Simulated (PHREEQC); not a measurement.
Part of a PHREEQC output (ion-association model, wateq4f.dat) (species under 1e-09 mol/kgw left out):

```
Initial solution 1.

-----------------------------Solution composition------------------------------

	Elements           Molality       Moles

	Fe(2)             1.200e-03   1.200e-03
	Na                4.400e-03   4.400e-03
	S(6)              2.134e-01   2.134e-01

----------------------------Description of solution----------------------------

                                       pH  =   0.734      Charge balance
                                       pe  =   4.000
                        Activity of water  =   0.992
                 Ionic strength (mol/kgw)  =   2.691e-01
                       Mass of water (kg)  =   1.000e+00
                 Total alkalinity (eq/kg)  =  -4.200e-01
                       Temperature (°C)  =  25.00
                  Electrical balance (eq)  =  -2.789e-11
 Percent error, 100*(Cat-|An|)/(Cat+|An|)  =  -0.00
                               Iterations  =   9
                                  Total H  = 1.114324e+02
                                  Total O  = 5.635982e+01

----------------------------Distribution of species----------------------------

                                               Log       Log       Log    mole V
   Species          Molality    Activity  Molality  Activity     Gamma  cm³/mol

   H+              2.348e-01   1.846e-01    -0.629    -0.734    -0.104      0.00
   H2O             5.551e+01   9.923e-01     1.744    -0.003     0.000     18.07
Fe(2)         1.200e-03
   Fe+2            5.982e-04   1.793e-04    -3.223    -3.746    -0.523     (0)
   FeHSO4+         3.833e-04   2.821e-04    -3.416    -3.550    -0.133     (0)
   FeSO4           2.185e-04   2.325e-04    -3.661    -3.634     0.027     (0)
Na            4.400e-03
   Na+             4.245e-03   3.095e-03    -2.372    -2.509    -0.137     (0)
   NaSO4-          1.553e-04   1.131e-04    -3.809    -3.947    -0.138     (0)
S(6)          2.134e-01
   HSO4-           1.848e-01   1.309e-01    -0.733    -0.883    -0.150     (0)
   SO4-2           2.786e-02   7.291e-03    -1.555    -2.137    -0.582     (0)
   FeHSO4+         3.833e-04   2.821e-04    -3.416    -3.550    -0.133     (0)
   FeSO4           2.185e-04   2.325e-04    -3.661    -3.634     0.027     (0)
   NaSO4-          1.553e-04   1.131e-04    -3.809    -3.947    -0.138     (0)

------------------------------Saturation indices-------------------------------

  Phase               SI** log IAP   log K(298 K,   1 atm)

  H2(g)            -9.47    -12.62   -3.15  H2
  H2O(g)           -1.51     -0.00    1.51  H2O
  Melanterite      -3.70     -5.91   -2.21  FeSO4:7H2O
  Mirabilite       -6.08     -7.19   -1.11  Na2SO4:10H2O
  O2(g)           -64.26    -67.15   -2.89  O2
  Thenardite       -6.98     -7.16   -0.18  Na2SO4

**For a gas, SI = log10(fugacity). Fugacity = pressure * phi / 1 atm.
  For ideal gases, phi = 1.
```

Task: What share of the Na does its main species hold, and what mean charge does dissolved Na carry?

Result: Na+ holds 96 % of the Na; over all its species the charge per Na is 0.93.

Precipitation was switched off in this run. Rows of some solids may be left out of the saturation table. The pe isn't typed and stays at its default of 4, so the indices of metals, sulfur and redox gases mean little.
